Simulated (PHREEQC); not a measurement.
PHREEQC input (ion-association model, phreeqc.dat):

```
SOLUTION 1
  temp 25
  units mol/kgw
  pH 7 charge
  P 0.2043
  K 0.0086
  C(4) 1 CO2(g) -1
END
```

Output (species under 1e-08 mol/kgw left out):

```
Initial solution 1.

-----------------------------Solution composition------------------------------

	Elements           Molality       Moles

	C(4)              3.367e-03   3.367e-03  Equilibrium with CO2(g)
	K                 8.600e-03   8.600e-03
	P                 2.043e-01   2.043e-01

----------------------------Description of solution----------------------------

                                       pH  =   1.521      Charge balance
                                       pe  =   4.000
    Specific Conductance (µS/cm,  25°C)  = 12532
                        Density (g/cm³)  =   1.00816
                               Volume (L)  =   1.01223
                        Activity of water  =   0.996
                 Ionic strength (mol/kgw)  =   4.370e-02
                       Mass of water (kg)  =   1.000e+00
                 Total alkalinity (eq/kg)  =  -1.957e-01
                       Total CO2 (mol/kg)  =   3.367e-03
                       Temperature (°C)  =  25.00
                  Electrical balance (eq)  =  -1.137e-12
 Percent error, 100*(Cat-|An|)/(Cat+|An|)  =  -0.00
                               Iterations  =  14
                                  Total H  = 1.116167e+02
                                  Total O  = 5.633015e+01

----------------------------Distribution of species----------------------------

                                               Log       Log       Log    mole V
   Species          Molality    Activity  Molality  Activity     Gamma  cm³/mol

   H+              3.510e-02   3.016e-02    -1.455    -1.521    -0.066      0.00
   H2O             5.551e+01   9.957e-01     1.744    -0.002     0.000     18.07
C(4)          3.367e-03
   CO2             3.367e-03   3.401e-03    -2.473    -2.468     0.004     34.43
   (CO2)2          2.102e-07   2.123e-07    -6.677    -6.673     0.004     68.87
   HCO3-           5.974e-08   4.994e-08    -7.224    -7.302    -0.078     24.95
K             8.600e-03
   K+              8.600e-03   7.066e-03    -2.066    -2.151    -0.085      9.16
P             2.043e-01
   H3PO4           1.606e-01   1.622e-01    -0.794    -0.790     0.004     47.41
   H2PO4-          4.370e-02   3.653e-02    -1.360    -1.437    -0.078     33.42
   HPO4-2          1.562e-07   7.521e-08    -6.806    -7.124    -0.317      7.38

------------------------------Saturation indices-------------------------------

  Phase               SI** log IAP   log K(298 K,   1 atm)

  CO2(g)           -1.00     -2.47   -1.47  CO2	 Pressure   0.1 atm, phi 0.999
  H2(g)           -11.09    -14.19   -3.10  H2
  H2O(g)           -1.50     -0.00    1.50  H2O
  O2(g)           -61.11    -64.00   -2.89  O2

**For a gas, SI = log10(fugacity). Fugacity = pressure * phi / 1 atm.
  For ideal gases, phi = 1.
```

No solid was allowed to form. Rows of some solids may be left out of the saturation table. The pe isn't typed and stays at its default of 4, so the indices of metals, sulfur and redox gases mean little.
